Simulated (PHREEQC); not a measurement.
Part of a PHREEQC output (ion-association model, phreeqc.dat) (species under 1e-09 mol/kgw left out):

```
Initial solution 1.

-----------------------------Solution composition------------------------------

	Elements           Molality       Moles

	B                 1.500e-03   1.500e-03
	F                 1.200e-02   1.200e-02
	N(-3)             2.900e-03   2.900e-03
	Si                3.350e-05   3.350e-05

----------------------------Description of solution----------------------------

                                       pH  =   3.319      Charge balance
                                       pe  =   4.000
    Specific Conductance (µS/cm,  93°C)  = 1507
                        Density (g/cm³)  =   0.96345
                               Volume (L)  =   1.03831
                        Activity of water  =   1.000
                 Ionic strength (mol/kgw)  =   3.417e-03
                       Mass of water (kg)  =   1.000e+00
                 Total alkalinity (eq/kg)  =  -9.101e-03
                       Temperature (°C)  =  93.00
                  Electrical balance (eq)  =   2.355e-18
 Percent error, 100*(Cat-|An|)/(Cat+|An|)  =   0.00
                               Iterations  =  15
                                  Total H  = 1.110346e+02
                                  Total O  = 5.550929e+01

----------------------------Distribution of species----------------------------

                                               Log       Log       Log    mole V
   Species          Molality    Activity  Molality  Activity     Gamma  cm³/mol

   H+              5.133e-04   4.799e-04    -3.290    -3.319    -0.029      0.00
   H2O             5.551e+01   9.998e-01     1.744    -0.000     0.000     18.70
B             1.500e-03
   H3BO3           8.312e-04   8.319e-04    -3.080    -3.080     0.000     42.12
   BF4-            3.938e-04   3.659e-04    -3.405    -3.437    -0.032     (0)
   BF2(OH)2-       1.857e-04   1.726e-04    -3.731    -3.763    -0.032     (0)
   BF3OH-          8.768e-05   8.146e-05    -4.057    -4.089    -0.032     (0)
   BF(OH)3-        1.572e-06   1.461e-06    -5.803    -5.835    -0.032     (0)
   H2BO3-          2.949e-09   2.740e-09    -8.530    -8.562    -0.032     (0)
F             1.200e-02
   HF              6.953e-03   6.958e-03    -2.158    -2.158     0.000     14.06
   F-              2.660e-03   2.470e-03    -2.575    -2.607    -0.032     -3.46
   BF4-            3.938e-04   3.659e-04    -3.405    -3.437    -0.032     (0)
   BF2(OH)2-       1.857e-04   1.726e-04    -3.731    -3.763    -0.032     (0)
   BF3OH-          8.768e-05   8.146e-05    -4.057    -4.089    -0.032     (0)
   HF2-            7.549e-05   7.013e-05    -4.122    -4.154    -0.032     21.88
   SiF6-2          4.347e-06   3.257e-06    -5.362    -5.487    -0.125     41.05
   BF(OH)3-        1.572e-06   1.461e-06    -5.803    -5.835    -0.032     (0)
N(-3)         2.900e-03
   NH4+            2.900e-03   2.689e-03    -2.538    -2.570    -0.033     17.53
   NH3             1.538e-07   1.539e-07    -6.813    -6.813     0.000     23.83
Si            3.350e-05
   H4SiO4          2.915e-05   2.918e-05    -4.535    -4.535     0.000     49.00
   SiF6-2          4.347e-06   3.257e-06    -5.362    -5.487    -0.125     41.05

------------------------------Saturation indices-------------------------------

  Phase               SI** log IAP   log K(366 K,   1 atm)

  Chalcedony       -1.63     -4.53   -2.91  SiO2
  H2(g)           -14.92    -18.03   -3.11  H2
  H2O(g)           -0.12     -0.00    0.12  H2O
  NH3(g)           -7.50     -6.81    0.69  NH3
  O2(g)           -35.34    -38.46   -3.11  O2
  Quartz           -1.37     -4.53   -3.17  SiO2
  SiO2(a)          -2.28     -4.53   -2.26  SiO2

**For a gas, SI = log10(fugacity). Fugacity = pressure * phi / 1 atm.
  For ideal gases, phi = 1.
```

Q: What share of the B does its main species hold, and what mean charge does dissolved B carry?

A: H3BO3 holds 55 % of the B; over all its species the charge per B is -0.45.

Precipitation was switched off in this run. Away from 25 °C the constants follow the database's enthalpies or fits; those with neither stay at their 25 °C values. SiF6-2 is the database's only silicon fluoride. Real BF4- forms and hydrolyses slowly; the run takes it at equilibrium. Rows of some solids may be left out of the saturation table. The pe isn't typed and stays at its default of 4, so the indices of metals, sulfur and redox gases mean little. The printed conductance leaves out ions that have no diffusion coefficient in the database. Solids whose constants lack an enthalpy keep their 25 °C log K in the table.
